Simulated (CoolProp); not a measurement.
The fluid at 314.93 K and 0.0196 MPa is throttled through a valve to 0.0095 MPa with no heat exchange. The same conditions are run with several fluids, on thermodynamics alone (safety and materials aside).

The numbers come from the reference Helmholtz-energy equation of state of each fluid (benzene: Thol 2012; isohexane: Lemmon 2006; diethyl ether: Thol 2014; R143a: Lemmon and Jacobsen 2000; propylene: Lemmon 2013) in CoolProp.

```csv
fluid,temperature change (K),final density (kg/m³)
benzene,?,?
isohexane,-0.4,?
diethyl ether,-0.3,?
R143a,?,?
propylene,?,?
```

Task: What belongs in the gaps?

Result: 
- benzene, temperature change (K): -0.5
- benzene, final density (kg/m³): 0.285
- isohexane, final density (kg/m³): 0.315
- diethyl ether, final density (kg/m³): 0.270
- R143a, temperature change (K): -0.2
- R143a, final density (kg/m³): 0.305
- propylene, temperature change (K): -0.1
- propylene, final density (kg/m³): 0.153
